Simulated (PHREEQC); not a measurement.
Predominance of Mn at 25 °C: total Mn 2e-05 mol/kgw, in an inert sodium salt; pH is set by adding NaOH or an inert acid, and the ionic strength runs from 0.0012 to 0.53 mol/kgw over the map. No CO2 enters from the air. The second axis is log10 of total C(4) in mol/kgw; Mn is present as Mn(2), closed to oxygen. Only these solids could form: Rhodochrosite, Pyrochroite.  Each point names the form that holds most of the Mn.

Equilibrium calculation in PHREEQC: ion-association model, wateq4f.dat.

```
log total C(4) | pH from 1 to 13 in steps of 1
    -1 | 1111142222223
 -1.33 | 1111112222223
 -1.67 | 1111112222223
    -2 | 1111112222233
 -2.33 | 1111112222233
 -2.67 | 1111111222233
    -3 | 1111111222233
 -3.33 | 1111111222233
 -3.67 | 1111111122233
    -4 | 1111111122233
 -4.33 | 1111111122333
 -4.67 | 1111111112333
    -5 | 1111111111333
```

Key: 1 = Mn+2, 2 = Rhodochrosite (solid), 3 = Pyrochroite (solid), 4 = MnHCO3+.

Phases and species missing from the database can't appear, and slow reactions may keep a real system off this map.
